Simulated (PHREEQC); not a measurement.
Part of a PHREEQC output (ion-association model, phreeqc.dat) (species under 1e-09 mol/kgw left out):

```
Initial solution 1.

-----------------------------Solution composition------------------------------

	Elements           Molality       Moles

	Cu(2)             3.100e-03   3.100e-03
	S(6)              9.710e-02   9.710e-02

----------------------------Description of solution----------------------------

                                       pH  =   1.083      Charge balance
                                       pe  =   4.000
    Specific Conductance (µS/cm,  60°C)  = 64507
                        Density (g/cm³)  =   0.98912
                               Volume (L)  =   1.02082
                        Activity of water  =   0.997
                 Ionic strength (mol/kgw)  =   1.197e-01
                       Mass of water (kg)  =   1.000e+00
                 Total alkalinity (eq/kg)  =  -1.880e-01
                       Temperature (°C)  =  60.00
                  Electrical balance (eq)  =   6.065e-15
 Percent error, 100*(Cat-|An|)/(Cat+|An|)  =   0.00
                               Iterations  =   9
                                  Total H  = 1.112004e+02
                                  Total O  = 5.589462e+01

----------------------------Distribution of species----------------------------

                                               Log       Log       Log    mole V
   Species          Molality    Activity  Molality  Activity     Gamma  cm³/mol

   H+              1.021e-01   8.251e-02    -0.991    -1.083    -0.093      0.00
   H2O             5.551e+01   9.966e-01     1.744    -0.001     0.000     18.32
Cu(2)         3.100e-03
   Cu+2            2.377e-03   8.514e-04    -2.624    -3.070    -0.446    -26.48
   CuSO4           7.230e-04   7.432e-04    -3.141    -3.129     0.012     15.99
S(6)          9.710e-02
   HSO4-           8.590e-02   6.505e-02    -1.066    -1.187    -0.121     41.77
   SO4-2           1.048e-02   3.444e-03    -1.980    -2.463    -0.483     17.65
   CuSO4           7.230e-04   7.432e-04    -3.141    -3.129     0.012     15.99

------------------------------Saturation indices-------------------------------

  Phase               SI** log IAP   log K(333 K,   1 atm)

  H2(g)           -10.31    -13.45   -3.14  H2
  H2O(g)           -0.71     -0.00    0.71  H2O
  O2(g)           -52.31    -55.37   -3.06  O2

**For a gas, SI = log10(fugacity). Fugacity = pressure * phi / 1 atm.
  For ideal gases, phi = 1.
```

What share of the S does its main species hold, and what mean charge does dissolved S carry?

HSO4- holds 88 % of the S; over all its species the charge per S is -1.10.

This is a speciation only: nothing precipitates in the calculation. Complexes and solids missing from the database can't appear. Away from 25 °C the constants follow the database's enthalpies or fits; those with neither stay at their 25 °C values. Rows of some solids may be left out of the saturation table. The pe isn't typed and stays at its default of 4, so the indices of metals, sulfur and redox gases mean little. Solids whose constants lack an enthalpy keep their 25 °C log K in the table.
